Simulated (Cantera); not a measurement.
Charge: 1 mol SiC, 1.7 mol N2O, 9.9 mol H2, 0.03 mol O2.

These are equilibrium values from Cantera (NASA tables, ideal gas, pure condensed phases), not measurements of a reactor. Candidate condensed phases: C, C6H6, C7H8, C8H18, H2O, Si, SiC, SiO2, Si2N2O, Si3N4; 151 gas species. Mutual solubility and eutectic melting of coexisting phases are not modelled. The tables hold silica as quartz up to 1696 K and as liquid above; real silica turns to tridymite and cristobalite and melts near 1996 K. Equilibrium is a limit: real reactors are often held back by kinetics, nucleation or transport.

Stable condensed phases, one row left out:

```
T in K \ P in Pa
            0.10    0.75     5.6      42     320    2400   18000  130000 1000000
   2073        A       A       A       A       A       B       B       C       D
   1873        A       A       A       B       B       B       E       D       D
   1773        A       A       B       B       B       C       D       D       D
   1673        A       B       B       B       B       E       D       D       D
   1573        B       B       B       B       E       D       D       D       D
   1473        B       B       B       E       D       D       D       D       F
   1373        B       B       E       D       D       D       D       F       F
   1273        E       D       D       D       D       D       F       F       F
```

A: gas only; B: SiC; C: SiC + Si2N2O; D: SiO2 + Si2N2O; E: Si2N2O; F: C + SiO2 + Si2N2O.

Q: Give the row for 1973 K.

A: 0.10: gas only; 0.75: gas only; 5.6: gas only; 42: gas only; 320: SiC; 2400: SiC; 18000: SiC; 130000: Si2N2O; 1000000: SiO2 + Si2N2O.
